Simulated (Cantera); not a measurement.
Input: 1 mol CHF3, held at 0.0428 Torr.

Equilibrium computed with Cantera from the NASA thermochemical tables; the gas is ideal and each condensed phase is pure. Candidate condensed phases: C, C6H6, C7H8, C8H18; 95 gas species. Rates play no part. All values below are at 2327 °C.

Base state: F 0.613, HF 0.274, C3 0.0389, H 0.0311, CF 0.0269, C 0.0109, C2 0.00365, CF2 0.00124 (mole fractions); condensed: C(graphite).

What changes in the equilibrium state with this change: pressure from 0.0428 Torr to 0.825 Torr?


| species | before | after |
|---|---|---|
| F | 0.613 | 0.607 |
| HF | 0.274 | 0.338 |
| CF | 0.0269 | 0.0266 |
| C3 | 0.0389 | 0.00201 |
| H | 0.0311 | 0.00200 |
| C | 0.0109 | 0.000567 |
| CF2 | 0.00124 | 0.0235 |
| CF3 | 6.16e-8 | 2.23e-5 |
| C5 | 0.000176 | 9.11e-6 |
| C4 | 3.55e-5 | 1.84e-6 |
| C2 | 0.00365 | 0.000189 |
| C2H | 4.43e-5 | 2.85e-6 |
| C(graphite), mol | 0.463 | 0.831 |
